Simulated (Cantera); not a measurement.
Feed: 1 mol Si(CH3)4, 0.0083 mol C3H8, 1900 mol H2.

Cantera equilibrium calculation (NASA polynomials, part measured and part estimated; ideal gas, pure solids and liquids). Candidate condensed phases: C, C6H6, C7H8, C8H18, Si, SiC; 87 gas species. The numbers say what is thermodynamically allowed, not how fast it happens.

Stable condensed phases, one row left out:

```
T in K \ P in Pa
            100    270    720   1900   5200  14000  37000 100000
   1500       A      A      A      A      A      A      A      B
   1450       A      A      A      A      A      A      A      B
   1400       A      A      A      A      A      A      B      B
   1350       A      A      A      A      A      A      B      B
   1300       A      A      A      A      A      A      B      B
   1200       A      A      A      A      A      B      B      B
   1150       A      A      A      A      A      B      B      B
   1100       A      A      A      A      B      B      B      B
   1050       A      A      A      A      B      B      B      B
   1000       A      A      A      B      B      B      B      B
```

A: C + SiC; B: SiC.

Problem. Give the row for 1250 K.

Solution. 100: C + SiC; 270: C + SiC; 720: C + SiC; 1900: C + SiC; 5200: C + SiC; 14000: C + SiC; 37000: SiC; 100000: SiC.
